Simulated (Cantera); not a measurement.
Charge: 1 mol Ti, 230 mol H2, 69 mol N2, held at 1300 °C and 1.10 mbar.

Method: chemical equilibrium by Gibbs-energy minimisation in Cantera with the NASA 1993 tables (ideal gas, pure condensed phases). Candidate condensed phases: Ti, TiN; 10 gas species. TiN: taken at fixed stoichiometry. Rates play no part.

Base state: H2 0.770, N2 0.229, H 0.00108 (mole fractions); condensed: TiN(s).

Q: What changes in the equilibrium state with this change: Ti replaced by Ti(OiPr)4?

A: 
| species | before | after |
|---|---|---|
| H2 | 0.770 | 0.768 |
| N2 | 0.229 | 0.217 |
| CO | 0 | 0.0126 |
| HCN | 0 | 0.000706 |
| C2H2 (acetylene) | 0 | 1.59e-5 |
| HNC | 0 | 1.49e-5 |
| H | 0.00108 | 0.00108 |
| TiN(s), mol | 1.00 | 0 |
| C(graphite), mol | 0 | 6.76 |
| TiC(s), mol | 0 | 1.00 |
The feed counts by its element totals alone. TiC: taken at fixed stoichiometry. Further candidate phases: C, C6H6, C7H8, C8H18, H2O, TiC, TiO, TiO2, Ti2O3, Ti3O5, Ti4O7.
